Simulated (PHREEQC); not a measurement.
PHREEQC input (Pitzer model, pitzer.dat):

```
SOLUTION 1
  temp 35
  units mol/kgw
  pH 7 charge
  Cl 4.4
  Li 4.4
  S(6) 0.29
  Na 0.58
END
```

Output (species under 1e-08 mol/kgw left out):

```
Initial solution 1.

-----------------------------Solution composition------------------------------

	Elements           Molality       Moles

	Cl                4.400e+00   4.400e+00
	Li                4.400e+00   4.400e+00
	Na                5.800e-01   5.800e-01
	S(6)              2.900e-01   2.900e-01

----------------------------Description of solution----------------------------

                                       pH  =   6.604      Charge balance
                                       pe  =   4.000
    Specific Conductance (µS/cm,  35°C)  = 236376
                        Density (g/cm³)  =   1.11277
                               Volume (L)  =   1.10331
                        Activity of water  =   0.772
                 Ionic strength (mol/kgw)  =   5.270e+00
                       Mass of water (kg)  =   1.000e+00
                 Total alkalinity (eq/kg)  =  -9.189e-17
                       Temperature (°C)  =  35.00
                  Electrical balance (eq)  =   4.265e-13
 Percent error, 100*(Cat-|An|)/(Cat+|An|)  =   0.00
                               Iterations  =  14
                         Gamma iterations  =   6
                      Osmotic coefficient  =   1.48318
                         Density of water  =   0.99403
                                  Total H  = 1.110124e+02
                                  Total O  = 5.666622e+01

----------------------------Distribution of species----------------------------

                                                    MacInnes  MacInnes
                                MacInnes       Log       Log       Log    mole V
   Species          Molality    Activity  Molality  Activity     Gamma  cm³/mol

   OH-             6.698e-07   6.491e-08    -6.174    -7.188    -1.014      4.24
   H+              4.651e-08   2.488e-07    -7.332    -6.604     0.728      0.00
   H2O             5.551e+01   7.723e-01     1.744    -0.112     0.000     18.12
Cl            4.400e+00
   Cl-             4.400e+00   2.681e+00     0.643     0.428    -0.215     20.18
Li            4.400e+00
   Li+             4.400e+00   2.056e+01     0.643     1.313     0.669      0.04
Na            5.800e-01
   Na+             5.800e-01   1.316e+00    -0.237     0.119     0.356      1.27
S(6)          2.900e-01
   SO4-2           2.900e-01   2.132e-03    -0.538    -2.671    -2.134     26.08
   HSO4-           6.233e-07   6.705e-08    -6.205    -7.174    -0.968     42.57

------------------------------Saturation indices-------------------------------

  Phase               SI** log IAP   log K(308 K,   1 atm)

  H2O(g)           -1.37     -0.11    1.26  H2O
  Halite           -1.05      0.55    1.60  NaCl
  Mirabilite       -2.71     -3.55   -0.84  Na2SO4:10H2O
  Thenardite       -2.08     -2.43   -0.35  Na2SO4

**For a gas, SI = log10(fugacity). Fugacity = pressure * phi / 1 atm.
  For ideal gases, phi = 1.
```

This is a speciation only: nothing precipitates in the calculation. Rows of some solids may be left out of the saturation table. The pe isn't typed and stays at its default of 4, so the indices of metals, sulfur and redox gases mean little. Solids whose constants lack an enthalpy keep their 25 °C log K in the table.
